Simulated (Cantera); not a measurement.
Cantera run:

```python
import numpy as np
import cantera as ct

gas_names = """
    C CF CF2 CF3 CF4 CH CHF3 CH2 CH2F2 CH3 CH3F CH4 C2 C2F2 C2F4 C2H C2HF C2H2,acetylene C2H2,vinylidene
    C2H3,vinyl C2H4 C2H5 C2H6 C3 C3H3,propargyl C3H4,allene C3H4,propyne C3H4,cyclo- C3H5,allyl
    C3H6,propylene C3H6,cyclo- C3H7,n-propyl C3H7,i-propyl C3H8 C4 C4H2 C4H4,1,3-cyclo- C4H6,butadiene
    C4H6,2-butyne C4H6,cyclo- C4H8,1-butene C4H8,cis2-buten C4H8,tr2-butene C4H8,isobutene C4H8,cyclo-
    C4H9,n-butyl C4H9,i-butyl C4H9,s-butyl C4H9,t-butyl C4H10,isobutane C4H10,n-butane C5 C5H6,1,3cyclo-
    C5H8,cyclo- C5H10,1-pentene C5H10,cyclo- C5H11,pentyl C5H11,t-pentyl C5H12,n-pentane C5H12,i-pentane
    CH3C(CH3)2CH3 C6H2 C6H5,phenyl C6H6 C6H10,cyclo- C6H12,1-hexene C6H12,cyclo- C6H13,n-hexyl
    C7H7,benzyl C7H8 C7H14,1-heptene C7H15,n-heptyl C7H16,n-heptane C8H8,styrene C8H10,ethylbenz
    C8H16,1-octene C8H17,n-octyl C8H18,isooctane C8H18,n-octane C9H19,n-nonyl C10H8,naphthale
    C10H21,n-decyl C12H9,o-bipheny C12H10,bipheny F F2 H HF H2 H2F2 H3F3 H4F4 H5F5 H6F6 H7F7
""".split()
cond_names = """
    C(gr) C6H6(L) C7H8(L) C8H18(L),n-octa
""".split()


def load(file, names, dense=False):
    # The tables refer to 1 bar. Condensed volumes are neglected.
    table = {s.name: s for s in ct.Species.list_from_file(file)}
    out = []
    for n in names:
        d = dict(table[n].input_data)
        d["thermo"] = dict(d["thermo"], **{"reference-pressure": 1e5})
        if dense:
            d["equation-of-state"] = {"model": "constant-volume", "density": "1e6 g/cm^3"}
        out.append(ct.Species.from_dict(d))
    return out


gas = ct.Solution(thermo="ideal-gas", species=load("nasa_gas.yaml", gas_names))
cond = {s.name: ct.Solution(thermo="fixed-stoichiometry", species=[s], name=s.name)
        for s in load("nasa_condensed.yaml", cond_names, dense=True)}
atoms = {
    'CH3F': {'C': 1, 'H': 3, 'F': 1},
    'H2': {'H': 2},
}
top_T = {'C(gr)': 4500}  # K; cautious upper limits of use, not melting points


def equilibrate(T, P, feed):
    n = {}
    for name, mol in feed.items():
        for a, k in atoms[name].items():
            n[a] = n.get(a, 0.0) + k * mol
    gas.TPX = T, P, n
    mass = sum(n.values()) * gas.mean_molecular_weight
    gas.equilibrate("TP")
    valid = [c for c in cond.values() if c.min_temp <= T <= top_T.get(c.name, c.max_temp)]
    mix = ct.Mixture([(gas, mass / gas.mean_molecular_weight)] + [(c, 0.0) for c in valid])
    mix.T, mix.P = T, P
    mix.equilibrate("TP", solver="vcs", rtol=1e-11, max_steps=5000)
    return mix


results = []
feed = {'CH3F': 1, 'H2': 0.045}  # mol
P = 133.322  # Pa
for T in [798, 998, 1198, 1398, 1598, 1798, 1998, 2198, 2398, 2598, 2798]:
    mix = equilibrate(T, P, feed)
    results.append((T, P, feed, dict(zip(mix.species_names, mix.species_moles))))

top = {s: max(r[3][s] / sum(r[3][g] for g in gas_names) for r in results) for s in gas_names}
cols = sorted((s for s in top if top[s] > 0.001), key=lambda s: -top[s])[:9]
seen = [c for c in cond_names if any(r[3].get(c, 0) > 1e-12 for r in results)]
print("log10 of partial pressures in bar; condensed amounts in mol")
print(f"{'T/K':>10s}" + "".join(f"{s[:9]:>10s}" for s in cols + seen))
for T, P, feed, n in results:
    ng = sum(n[g] for g in gas_names)
    print(f"{T:10.4g}" + "".join(f"{np.log10(max(n[s] / ng * P / 1e5, 1e-99)):10.3f}" for s in cols)
          + "".join(f"{n.get(c, 0):10.4g}" for c in seen))
```

Output:

```
log10 of partial pressures in bar; condensed amounts in mol
       T/K         H        H2        HF        C3         F         C C2H2,acet       C2H        C2     C(gr)
       798   -13.158    -3.167    -3.186   -43.351   -21.865   -38.798   -15.093   -31.426   -44.355     0.999
       998   -10.251    -3.167    -3.186   -32.348   -17.192   -29.360   -12.133   -23.997   -33.408    0.9999
      1198    -8.304    -3.167    -3.186   -25.042   -14.068   -23.075   -10.171   -19.058   -26.127         1
      1398    -6.908    -3.167    -3.186   -19.847   -11.831   -18.590    -8.777   -15.539   -20.940         1
      1598    -5.858    -3.167    -3.186   -15.969   -10.149   -15.230    -7.737   -12.905   -17.060    0.9999
      1798    -5.039    -3.171    -3.187   -12.968    -8.837   -12.620    -6.934   -10.863   -14.052    0.9996
      1998    -4.388    -3.187    -3.193   -10.579    -7.783   -10.535    -6.307    -9.239   -11.652    0.9985
      2198    -3.873    -3.238    -3.208    -8.635    -6.912    -8.832    -5.834    -7.932    -9.694    0.9952
      2398    -3.485    -3.365    -3.243    -7.023    -6.163    -7.414    -5.526    -6.888    -8.067    0.9884
      2598    -3.234    -3.629    -3.298    -5.667    -5.477    -6.216    -5.422    -6.084    -6.695    0.9664
      2798    -3.121    -4.061    -3.371    -4.511    -4.810    -5.191    -5.540    -5.501    -5.522    0.7285
```

These are equilibrium values from Cantera (NASA tables, ideal gas, pure condensed phases), not measurements of a reactor.
